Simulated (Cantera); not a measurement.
A freely propagating, adiabatic, planar premixed flame of C2H6 : O2 : N2 = 1 : 3.76 : 14.2 (molar parts), equivalence ratio 0.93, unburnt at 650 K and 1000000 Pa; mixture-averaged transport, grid criteria slope 0.08 and curve 0.16, no radiation.

Cantera simulation using GRI-Mech 3.0 (53 species, 325 reactions); the numbers are that mechanism's predictions, not measurements. Burning velocities carry a grid error of a few per cent, more on coarse grids.

x: mole fraction of selected species; z is measured from the peak of heat release.

| z (mm) | T (K) | u (m/s) | x C2H6 | x O2 | x CO | x H2 | x CH3 | x N2O |
|---|---|---|---|---|---|---|---|---|
| -0.134 | 651 | 0.879 | 0.0527 | 0.198 | 1.66e-5 | 0.00101 | <1e-8 | <1e-8 |
| -0.0892 | 654 | 0.885 | 0.0526 | 0.197 | 0.000109 | 0.00225 | <1e-8 | <1e-8 |
| -0.0669 | 664 | 0.901 | 0.0523 | 0.196 | [?] | [?] | <1e-8 | <1e-8 |
| -0.0446 | 727 | 0.993 | 0.0507 | 0.190 | 0.00250 | 0.00618 | 5.11e-8 | <1e-8 |
| -0.0223 | 1074 | 1.50 | 0.0366 | 0.154 | 0.0152 | 0.0101 | 3.61e-5 | 8.44e-8 |
| -0.0111 | 1471 | 2.08 | 0.0155 | 0.112 | 0.0319 | 0.0122 | 0.000783 | 2.17e-7 |
| 0 | 1877 | 2.69 | 0.000835 | 0.0667 | 0.0487 | 0.0117 | 0.00112 | 4.61e-7 |
| 0.0111 | 2076 | 2.97 | 1.59e-6 | 0.0415 | 0.0450 | 0.00828 | 0.000111 | 7.81e-7 |
| 0.0223 | 2166 | 3.08 | <1e-8 | 0.0320 | 0.0345 | 0.00650 | 5.55e-6 | 1.01e-6 |
| 0.0446 | 2266 | 3.20 | <1e-8 | [?] | [?] | [?] | [?] | 1.13e-6 |
| 0.0892 | 2358 | 3.31 | <1e-8 | 0.0206 | 0.0155 | 0.00392 | <1e-8 | 1.12e-6 |
| 0.178 | 2420 | 3.39 | <1e-8 | 0.0175 | 0.0105 | 0.00265 | <1e-8 | 1.01e-6 |
| 0.357 | 2448 | 3.42 | <1e-8 | 0.0160 | 0.00795 | 0.00205 | <1e-8 | 9.03e-7 |

Task: Some entries are withheld; supply them.

Result: 
- -0.0669, x CO: 0.000438
- -0.0669, x H2: 0.00366
- 0.0446, x O2: 0.0253
- 0.0446, x CO: 0.0233
- 0.0446, x H2: 0.00534
- 0.0446, x CH3: 2.53e-8
